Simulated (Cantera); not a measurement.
Input (Python, Cantera) and output of one run.

```python
import numpy as np
import cantera as ct

gas_names = """
    Electron C C+ C- CF CF+ CF2 CF2+ CF3 CF3+ CF4 CH CH+ CHF3 CH2 CH2F2 CH3 CH3F CH4 C2 C2+ C2- C2F2
    C2F4 C2H C2HF C2H2,acetylene C2H2,vinylidene C2H3,vinyl C2H4 C2H5 C2H6 C3 C3H3,propargyl C3H4,allene
    C3H4,propyne C3H4,cyclo- C3H5,allyl C3H6,propylene C3H6,cyclo- C3H7,n-propyl C3H7,i-propyl C3H8 C4
    C4H2 C4H4,1,3-cyclo- C4H6,butadiene C4H6,2-butyne C4H6,cyclo- C4H8,1-butene C4H8,cis2-buten
    C4H8,tr2-butene C4H8,isobutene C4H8,cyclo- C4H9,n-butyl C4H9,i-butyl C4H9,s-butyl C4H9,t-butyl
    C4H10,isobutane C4H10,n-butane C5 C5H6,1,3cyclo- C5H8,cyclo- C5H10,1-pentene C5H10,cyclo-
    C5H11,pentyl C5H11,t-pentyl C5H12,n-pentane C5H12,i-pentane CH3C(CH3)2CH3 C6H2 C6H5,phenyl C6H6
    C6H10,cyclo- C6H12,1-hexene C6H12,cyclo- C6H13,n-hexyl C7H7,benzyl C7H8 C7H14,1-heptene
    C7H15,n-heptyl C7H16,n-heptane C8H8,styrene C8H10,ethylbenz C8H16,1-octene C8H17,n-octyl
    C8H18,isooctane C8H18,n-octane C9H19,n-nonyl C10H8,naphthale C10H21,n-decyl C12H9,o-bipheny
    C12H10,bipheny F F+ F- F2 H H+ H- HF H2 H2+ H2- H2F2 H3F3 H4F4 H5F5 H6F6 H7F7
""".split()
cond_names = """
    C(gr) C6H6(L) C7H8(L) C8H18(L),n-octa
""".split()


def load(file, names, dense=False):
    # The tables refer to 1 bar. Condensed volumes are neglected.
    table = {s.name: s for s in ct.Species.list_from_file(file)}
    out = []
    for n in names:
        d = dict(table[n].input_data)
        d["thermo"] = dict(d["thermo"], **{"reference-pressure": 1e5})
        if dense:
            d["equation-of-state"] = {"model": "constant-volume", "density": "1e6 g/cm^3"}
        out.append(ct.Species.from_dict(d))
    return out


gas = ct.Solution(thermo="ideal-gas", species=load("nasa_gas.yaml", gas_names))
cond = {s.name: ct.Solution(thermo="fixed-stoichiometry", species=[s], name=s.name)
        for s in load("nasa_condensed.yaml", cond_names, dense=True)}
atoms = {
    'CH3F': {'C': 1, 'H': 3, 'F': 1},
    'H2': {'H': 2},
}
top_T = {'C(gr)': 4500}  # K; cautious upper limits of use, not melting points


def equilibrate(T, P, feed):
    n = {}
    for name, mol in feed.items():
        for a, k in atoms[name].items():
            n[a] = n.get(a, 0.0) + k * mol
    gas.TPX = T, P, n
    mass = sum(n.values()) * gas.mean_molecular_weight
    gas.equilibrate("TP")
    valid = [c for c in cond.values() if c.min_temp <= T <= top_T.get(c.name, c.max_temp)]
    mix = ct.Mixture([(gas, mass / gas.mean_molecular_weight)] + [(c, 0.0) for c in valid])
    mix.T, mix.P = T, P
    mix.equilibrate("TP", solver="vcs", rtol=1e-11, max_steps=5000)
    return mix


results = []
feed = {'CH3F': 1, 'H2': 0.14}  # mol
P = 100000  # Pa
for T in [2000, 2250, 2500, 2750, 3000, 3250, 3500, 3750, 4000, 4250, 4500, 4750, 5000]:
    mix = equilibrate(T, P, feed)
    results.append((T, P, feed, dict(zip(mix.species_names, mix.species_moles))))

top = {s: max(r[3][s] / sum(r[3][g] for g in gas_names) for r in results) for s in gas_names}
cols = sorted((s for s in top if top[s] > 1e-05), key=lambda s: -top[s])[:6]
seen = [c for c in cond_names if any(r[3].get(c, 0) > 1e-12 for r in results)]
print("log10 of partial pressures in bar; condensed amounts in mol")
print(f"{'T/K':>10s}" + "".join(f"{s[:9]:>10s}" for s in cols + seen))
for T, P, feed, n in results:
    ng = sum(n[g] for g in gas_names)
    print(f"{T:10.4g}" + "".join(f"{np.log10(max(n[s] / ng * P / 1e5, 1e-99)):10.3f}" for s in cols)
          + "".join(f"{n.get(c, 0):10.4g}" for c in seen))
```

Output:

```
log10 of partial pressures in bar; condensed amounts in mol
       T/K         H        H2        HF         F         C        C3     C(gr)
      2000    -2.926    -0.275    -0.331    -6.368   -10.517   -10.557     0.998
      2250    -2.268    -0.278    -0.332    -5.315    -8.439    -8.187    0.9922
      2500    -1.744    -0.290    -0.334    -4.469    -6.779    -6.304    0.9756
      2750    -1.323    -0.317    -0.341    -3.771    -5.423    -4.773    0.9379
      3000    -0.987    -0.371    -0.355    -3.179    -4.295    -3.506    0.8655
      3250    -0.728    -0.469    -0.380    -2.665    -3.342    -2.441    0.7226
      3500    -0.549    -0.641    -0.433    -2.211    -2.527    -1.534    0.2895
      3750    -0.411    -0.823    -0.509    -1.831    -1.988    -1.250         0
      4000    -0.313    -1.032    -0.593    -1.491    -1.605    -1.272         0
      4250    -0.259    -1.278    -0.715    -1.206    -1.300    -1.390         0
      4500    -0.231    -1.539    -0.893    -1.001    -1.068    -1.611         0
      4750    -0.218    -1.798    -1.122    -0.875    -0.910    -1.956         0
      5000    -0.214    -2.044    -1.379    -0.805    -0.817    -2.416         0
```

Method: chemical equilibrium by Gibbs-energy minimisation in Cantera with the NASA 1993 tables (ideal gas, pure condensed phases).
